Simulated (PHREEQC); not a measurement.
0.02 g of hydrous ferric oxide (600 m²/g; 0.2 weak and 0.005 strong sites per Fe, Dzombak-Morel constants, diffuse double layer) in 1 kg of water with 0.005 mol/kgw of an inert sodium salt and 0.0052 mmol/kgw ZnCl2, 0.0098 mmol/kgw BaCl2 and 0.1 mmol/kgw Ag2SO4, at 25 °C; the pH is set by adding NaOH or the inert anion's acid. Oxygen is held at 0.21 atm. No CO2 enters from the air. No solid was allowed to form.

Base run: PHREEQC, ion-association model, wateq4f.dat. Each further column changes one thing. The table gives Zn sorbed (%).

```tsv
pH	base	no electrostatic term (-no_edl)	background salt from 0.005 to 0.0005 mol/kgw	oxide from 0.02 to 0.1 g/kgw
3	0.0	0.0	0.0	0.0
3.5	0.0	0.0	0.0	0.0
4.5	0.0	0.0	0.0	0.2
5	0.3	0.4	0.4	1.4
6	5.1	13.4	5.8	20.8
6.5	11.0	28.0	12.1	39.6
7.5	63.4	86.7	65.6	92.3
8	90.4	95.2	91.3	98.8
9	97.4	90.2	97.5	99.8
9.5	93.1	58.8	93.5	99.6
10.5	36.3	1.6	39.6	96.3
11	7.4	0.1	8.9	81.9
```

In at least one series the solution becomes supersaturated in solids that the run did not let form, among them Barite, Cerargyrite, Ag2O. The oxide is taken as insoluble; below pH 4 it would dissolve.
